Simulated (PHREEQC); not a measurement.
# Hard or scaling water (model solution)

Solution (55 °C): 0.00024 mol CaSO4, 0.21 mol Na2SO4 and 0.00072 mol NaCl per kg of water. Closed to the air; pH follows from the charge balance.

Computed with PHREEQC (ion-association model, wateq4f.dat).

Task: Give the saturation index SI = log(IAP/K) of Gypsum (CaSO4:2H2O), Mirabilite (Na2SO4:10H2O), Halite (NaCl), before anything precipitates. Which could form?

Result: Gypsum -1.57; Mirabilite -2.96; Halite -5.59. All of them are undersaturated.

Constants without temperature data keep their 25 °C values here.

A positive SI says that a solid can form, not how fast.
